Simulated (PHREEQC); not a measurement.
PHREEQC input (ion-association model, wateq4f.dat):

```
SOLUTION_MASTER_SPECIES
  Amm  AmmH+  0  AmmH  17.031  # ammonia with no redox link, constants of NH4+
SOLUTION_SPECIES
  AmmH+ = AmmH+
    -log_k 0
  AmmH+ = Amm + H+
    -log_k -9.252
    -delta_h 12.48 kcal
    -analytic 0.6322 -0.001225 -2835.76
    -gamma 2.5 0.0
  AmmH+ + SO4-2 = AmmHSO4-
    -log_k 1.11
    -gamma 5.0 0.0
PHASES
  Amm(g)
    Amm = Amm
    -log_k 1.770
    -delta_h -8.170 kcal
EXCHANGE_SPECIES
  AmmH+ + X- = AmmHX
    -log_k 0.6
SOLUTION 1
  temp 20
  units mmol/kgw
  pH 7 charge
  Cl 1.8
  Amm 1.8
  S(6) 0.052
  Na 0.104
SOLUTION 2
  temp 20
  units mmol/kgw
  pH 7 charge
  As(5) 2.2
  Na 4.4
END
SELECTED_OUTPUT 1
  -reset false
  -pH true
  -pe true
  -ionic_strength true
  -water true
  -totals Amm As Cl Na S As(3) As(5) S(-2) S(6)
  -molalities H+ H3AsO4 Cl- Na+ SO4-2 NaSO4- HSO4- H2S HS- S-2
    O2 OH- H2AsO3- HAsO3-2 AsO3-3 H4AsO3+ H2AsO4- HAsO4-2 AsO4-3 H3AsO3
    As3S4(HS)2- AsS(OH)(HS)- AmmH+ Amm AmmHSO4-
  -equilibrium_phases Halite Mirabilite
PRINT
  -reset false
MIX 1
  1 1
  2 0
EQUILIBRIUM_PHASES 1
  Halite 0 0
  Mirabilite 0 0
  O2(g) -0.68 10
END
# ... the last block is repeated for the other 20 points of share of solution B
```

Selected output (columns that matter, 21 of 21 rows; share of solution B added in front):

```
share of solution B	pH	mu	Amm	As	Cl	Na	S	m_H+	m_Cl-	m_Na+	m_SO4-2	m_OH-	m_HAsO4-2
0	6.0917	0.001954	0.0018	0	0.0018	0.000104	5.2e-05	8.4733e-07	0.0018	0.00010398	5.1001e-05	8.8063e-09	0
0.05	7.6093	0.0021344	0.00171	0.00011	0.00171	0.0003188	4.94e-05	2.5779e-08	0.00171	0.00031874	4.8479e-05	2.9059e-07	8.3829e-05
0.1	7.7905	0.0023446	0.00162	0.00022	0.00162	0.0005336	4.68e-05	1.702e-08	0.00162	0.0005335	4.5944e-05	4.4204e-07	0.00018266
0.15	7.8995	0.0025618	0.00153	0.00033	0.00153	0.0007484	4.42e-05	1.3266e-08	0.00153	0.00074827	4.3406e-05	5.6954e-07	0.00028497
0.2	7.9804	0.002783	0.00144	0.00044	0.00144	0.0009632	4.16e-05	1.1033e-08	0.00144	0.00096305	4.0865e-05	6.8758e-07	0.00038924
0.25	8.0464	0.0030069	0.00135	0.00055	0.00135	0.001178	3.9e-05	9.4938e-09	0.00135	0.0011778	3.8322e-05	8.0224e-07	0.00049488
0.3	8.1037	0.003233	0.00126	0.00066	0.00126	0.0013928	3.64e-05	8.3361e-09	0.00126	0.0013926	3.5776e-05	9.1715e-07	0.00060157
0.35	8.1553	0.003461	0.00117	0.00077	0.00117	0.0016076	3.38e-05	7.4138e-09	0.00117	0.0016074	3.3229e-05	1.0351e-06	0.00070915
0.4	8.2034	0.0036905	0.00108	0.00088	0.00108	0.0018224	3.12e-05	6.6479e-09	0.00108	0.0018222	3.068e-05	1.1584e-06	0.00081748
0.45	8.2492	0.0039214	0.00099	0.00099	0.00099	0.0020372	2.86e-05	5.991e-09	0.00099	0.002037	2.8129e-05	1.2899e-06	0.00092651
0.5	8.294	0.0041538	0.0009	0.0011	0.0009	0.002252	2.6e-05	5.4127e-09	0.0009	0.0022518	2.5577e-05	1.4325e-06	0.0010362
0.55	8.3385	0.0043875	0.00081	0.00121	0.00081	0.0024668	2.34e-05	4.8923e-09	0.00081	0.0024666	2.3024e-05	1.5901e-06	0.0011465
0.6	8.3838	0.0046225	0.00072	0.00132	0.00072	0.0026816	2.08e-05	4.4145e-09	0.00072	0.0026814	2.0469e-05	1.7678e-06	0.0012574
0.65	8.4307	0.004859	0.00063	0.00143	0.00063	0.0028964	1.82e-05	3.9679e-09	0.00063	0.0028962	1.7914e-05	1.9729e-06	0.0013689
0.7	8.4805	0.0050971	0.00054	0.00154	0.00054	0.0031112	1.56e-05	3.5427e-09	0.00054	0.003111	1.5357e-05	2.2164e-06	0.001481
0.75	8.5348	0.0053369	0.00045	0.00165	0.00045	0.003326	1.3e-05	3.1303e-09	0.00045	0.0033258	1.2799e-05	2.5158e-06	0.0015939
0.8	8.5961	0.0055788	0.00036	0.00176	0.00036	0.0035408	1.04e-05	2.722e-09	0.00036	0.0035407	1.0241e-05	2.9016e-06	0.0017076
0.85	8.6684	0.0058234	0.00027	0.00187	0.00027	0.0037556	7.8e-06	2.3071e-09	0.00027	0.0037555	7.6815e-06	3.4332e-06	0.0018221
0.9	8.76	0.0060718	0.00018	0.00198	0.00018	0.0039704	5.2e-06	1.871e-09	0.00018	0.0039703	5.1215e-06	4.2453e-06	0.0019378
0.95	8.8901	0.0063269	9e-05	0.00209	9e-05	0.0041852	2.6e-06	1.3883e-09	9e-05	0.0041852	2.5609e-06	5.7377e-06	0.0020548
1	9.1252	0.0065989	0	0.0022	0	0.0044	0	8.0902e-10	0	0.0044	0	9.8749e-06	0.0021726
```

Complexes and solids missing from the database can't appear.
